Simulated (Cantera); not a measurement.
An isothermal, constant-pressure homogeneous reactor starts with C2H4 : O2 : N2 = 0.0052 : 0.041 : 1 (molar parts), at 1525 K and 5.00 bar. Integrator tolerance rtol = 1e-08.

Model: GRI-Mech 3.0 (53 species, 325 reactions), integrated in Cantera. GRI-Mech 3.0 was tuned for natural gas; its chemistry of ethylene as a main component is partial and can be far from experiment.

Question: What does this change do: O2 0.041 to 0.0072 parts?

Answer: 
| quantity | before | after |
|---|---|---|
| x(C2H4) at 20.0 s | <1e-12 (gas-phase equilibrium <1e-12) | 3.07e-6 (gas-phase equilibrium <1e-12) |
| x(O2) at 20.0 s | 0.0243 (gas-phase equilibrium 0.0240) | <1e-12 (gas-phase equilibrium <1e-12) |
| x(HO2) at 20.0 s | 2.16e-8 (gas-phase equilibrium 2.14e-8) | <1e-12 (gas-phase equilibrium <1e-12) |
| x(C2H2) at 20.0 s | <1e-12 (gas-phase equilibrium <1e-12) | 0.000453 (gas-phase equilibrium <1e-12) |
| x(H2O2) at 20.0 s | 8.29e-10 (gas-phase equilibrium 8.25e-10) | <1e-12 (gas-phase equilibrium <1e-12) |
| x(CH4) at 20.0 s | <1e-12 (gas-phase equilibrium <1e-12) | 0.000192 (gas-phase equilibrium 1.11e-10) |
| x(CO) at 20.0 s | 2.03e-7 (gas-phase equilibrium 2.04e-7) | 0.00748 (gas-phase equilibrium 0.00898) |
